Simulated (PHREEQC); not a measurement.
A made-up water analysis in mg/kgw, 25 °C, pH 8.32:

```tsv
constituent	mg/kgw
Na	7380
K	878
Ca	153
Mg	348
Cl	12000
S(6) as SO4	2610
Alkalinity as HCO3	10.3
Sr	125
B	5.56
Ba	2.75
```

Valence states are taken as typed.

Computed with PHREEQC (Pitzer model, pitzer.dat).

ionic strength: 0.434 mol/kgw
activity of water: 0.988
specific conductance: 34900 µS/cm
density: 1.014 g/cm³
osmotic coefficient: 0.895
charge-balance error: -1.3 %

```
species    molality  activity   log γ
---------  --------  --------  ------
Cl-           0.339     0.223  -0.181
Na+           0.321     0.227  -0.151
SO4-2        0.0272   0.00357  -0.882
K+           0.0225    0.0151  -0.173
Mg+2         0.0143   0.00354  -0.607
Ca+2        0.00381  0.000854  -0.650
Sr+2        0.00143  0.000321  -0.648
B(OH)3     0.000413  0.000411  -0.002
B(OH)4-     9.22e-5   4.89e-5  -0.275
HCO3-       5.54e-5   3.80e-5  -0.164
Ba+2        2.00e-5   3.91e-6  -0.709
MgB(OH)4+   6.46e-6   4.33e-6  -0.173
OH-         3.42e-6   2.09e-6  -0.213
CaB(OH)4+   2.86e-6   1.86e-6  -0.185
CO3-2       2.54e-6   3.63e-7  -0.845
```

No solid was allowed to form. Examples of supersaturated solids here: Barite, Celestite. Others may be too. Complexes and solids missing from the database can't appear.
